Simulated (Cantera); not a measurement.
Feed: 1 mol c-C4F8, 0.1 mol HCl, 3.2 mol H2, held at 3375 K and 100000 Pa.

Cantera equilibrium calculation (NASA polynomials, part measured and part estimated; ideal gas, pure solids and liquids). Candidate condensed phases: C, C6H6, C7H8, C8H18; 118 gas species. The feed counts by its element totals alone. Kinetics and transport are ignored.

Base state: HF 0.779, F 0.131, CF 0.0300, CF2 0.0198, H 0.0131, Cl 0.0111, C3 0.0107, C 0.00120 (mole fractions); condensed: C(graphite).

Problem. What changes in the equilibrium state with this change: c-C4F8 replaced by CCl4?

Solution. 
```
species             before    after
----------------  --------  -------
HCl                0.00112    0.346
Cl                  0.0111    0.246
H                   0.0131    0.182
HF                   0.779        0
F                    0.131        0
CF                  0.0300        0
CF2                 0.0198        0
C2H2 (acetylene)  0.000144   0.0280
H2                0.000885    0.171
C3                  0.0107   0.0107
C2HF              0.000190        0
CF3                7.66e-5        0
C2F2               2.87e-5        0
CH3                9.17e-9  2.47e-5
C(graphite), mol      3.26    0.145
```
The tables' values for CCl are old estimates; treat these amounts as uncertain.
